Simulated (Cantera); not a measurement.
An adiabatic, constant-pressure homogeneous reactor starts with C₂H₄ : O₂ : N₂ = 1 : 1.43 : 5.37 (molar parts), equivalence ratio 2.1, at 1300 K and 1.00 bar.

Cantera simulation using GRI-Mech 3.0 (53 species, 325 reactions); the numbers are that mechanism's predictions, not measurements. GRI-Mech 3.0 was tuned for natural gas; its chemistry of ethylene as a main component is partial and can be far from experiment.

One state of this run: T (K) = 2590; x C₂H₄ = <1e-12; x O₂ = 2.50e-5; x CH₂O = 1.03e-8; x CH₂ = 4.43e-12; x HCN = 2.02e-7; x CO₂ = 0.0166; x H₂O = 0.0723. x: mole fraction; the columns are a selection and need not sum to one.

**Question.** Which value of t (s) does it belong to?
(A) 0.00107
(B) 0.000375
(C) 5.70e-6
(D) 0.0702

**Answer.** D, 0.0702
